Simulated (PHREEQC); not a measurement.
Dissolve 0.003 mol/kgw MgCl2 and 0.044 mol/kgw MgSO4 at 52 °C. Closed to the air; pH follows from the charge balance.

The numbers come from PHREEQC with the ion-association model, wateq4f.dat.

**Question.** Give the saturation index SI = log(IAP/K) of Epsomite (MgSO4:7H2O), Brucite (Mg(OH)2), before anything precipitates. Which could form?

**Answer.** Epsomite -2.26; Brucite -4.45. All of them are undersaturated.

Constants without temperature data keep their 25 °C values here.
